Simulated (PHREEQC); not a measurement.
Predominance of Mn at 25 °C: total Mn 2e-05 mol/kgw, in an inert sodium salt; pH is set by adding NaOH or an inert acid, and the ionic strength runs from 0.0012 to 0.53 mol/kgw over the map. No CO2 enters from the air. The second axis is log10 of total C(4) in mol/kgw; Mn is present as Mn(2), closed to oxygen. Only these solids could form: Rhodochrosite, Pyrochroite.  Each point names the form that holds most of the Mn.

Computed with PHREEQC (ion-association model, wateq4f.dat).

Q: Which form predominates at each of these points? (1) pH 10, log total C(4) -4.33; (2) pH 4.75, log total C(4) -5; (3) pH 13, log total C(4) -3.33; (4) pH 1.75, log total C(4) -5; (5) pH 10, log total C(4) -4.

A: (1) Rhodochrosite (solid); (2) Mn+2; (3) Pyrochroite (solid); (4) Mn+2; (5) Rhodochrosite (solid).

Phases and species missing from the database can't appear, and slow reactions may keep a real system off this map.
